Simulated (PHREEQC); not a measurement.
Part of a PHREEQC output (ion-association model, phreeqc.dat) (species under 1e-09 mol/kgw left out):

```
Initial solution 1.

-----------------------------Solution composition------------------------------

	Elements           Molality       Moles

	Cl                8.400e-03   8.400e-03
	Pb                4.200e-03   4.200e-03

----------------------------Description of solution----------------------------

                                       pH  =   5.150      Charge balance
                                       pe  =   4.000
    Specific Conductance (µS/cm,  25°C)  = 974
                        Density (g/cm³)  =   0.99812
                               Volume (L)  =   1.00306
                        Activity of water  =   1.000
                 Ionic strength (mol/kgw)  =   1.119e-02
                       Mass of water (kg)  =   1.000e+00
                 Total alkalinity (eq/kg)  =   3.468e-14
                       Temperature (°C)  =  25.00
                  Electrical balance (eq)  =   4.090e-13
 Percent error, 100*(Cat-|An|)/(Cat+|An|)  =   0.00
                               Iterations  =   7
                                  Total H  = 1.110124e+02
                                  Total O  = 5.550622e+01

----------------------------Distribution of species----------------------------

                                               Log       Log       Log    mole V
   Species          Molality    Activity  Molality  Activity     Gamma  cm³/mol

   H+              7.785e-06   7.082e-06    -5.109    -5.150    -0.041      0.00
   OH-             1.596e-09   1.429e-09    -8.797    -8.845    -0.048     -4.03
   H2O             5.551e+01   9.998e-01     1.744    -0.000     0.000     18.07
Cl            8.400e-03
   Cl-             7.694e-03   6.893e-03    -2.114    -2.162    -0.048     18.14
   PbCl+           6.923e-04   6.212e-04    -3.160    -3.207    -0.047      8.01
   PbCl2           6.769e-06   6.787e-06    -5.169    -5.168     0.001     34.97
   PbCl3-          4.142e-08   3.716e-08    -7.383    -7.430    -0.047     66.02
Pb            4.200e-03
   Pb+2            3.492e-03   2.264e-03    -2.457    -2.645    -0.188    -15.31
   PbCl+           6.923e-04   6.212e-04    -3.160    -3.207    -0.047      8.01
   PbOH+           6.945e-06   6.231e-06    -5.158    -5.205    -0.047     (0)
   PbCl2           6.769e-06   6.787e-06    -5.169    -5.168     0.001     34.97
   Pb2OH+3         8.376e-07   3.158e-07    -6.077    -6.501    -0.424     (0)
   PbCl3-          4.142e-08   3.716e-08    -7.383    -7.430    -0.047     66.02

------------------------------Saturation indices-------------------------------

  Phase               SI** log IAP   log K(298 K,   1 atm)

  H2(g)           -18.35    -21.45   -3.10  H2
  H2O(g)           -1.50     -0.00    1.50  H2O
  O2(g)           -46.59    -49.48   -2.89  O2
  Pb(OH)2          -0.50      7.65    8.15  Pb(OH)2

**For a gas, SI = log10(fugacity). Fugacity = pressure * phi / 1 atm.
  For ideal gases, phi = 1.
```

Problem. What share of the Cl does its main species hold, and what mean charge does dissolved Cl carry?

Solution. Cl- holds 92 % of the Cl; over all its species the charge per Cl is -0.83.

This is a speciation only: nothing precipitates in the calculation. Rows of some solids may be left out of the saturation table. The pe isn't typed and stays at its default of 4, so the indices of metals, sulfur and redox gases mean little. The printed conductance leaves out ions that have no diffusion coefficient in the database.
